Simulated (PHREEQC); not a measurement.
0.025 mol of Quartz (SiO2) reacts with 1 kg of water at 40 °C by the database's rate law, with 86 m² per mol, salt factor 1. O2 is buffered at 0.21 atm. CO2 from the air is kept out. No other solid was allowed to form.

The numbers come from PHREEQC with the ion-association model, phreeqc.dat.

Predict dissolved Si (mol/kgw) at time (s) = 400000, 6340000, 6.34e7.


```csv
time (s),dissolved Si (mol/kgw)
400000,9.94e-8
6340000,1.57e-6
6.34e7,1.50e-5
```

At this temperature some constants are extrapolated from 25 °C, and those without enthalpy data are left unchanged.
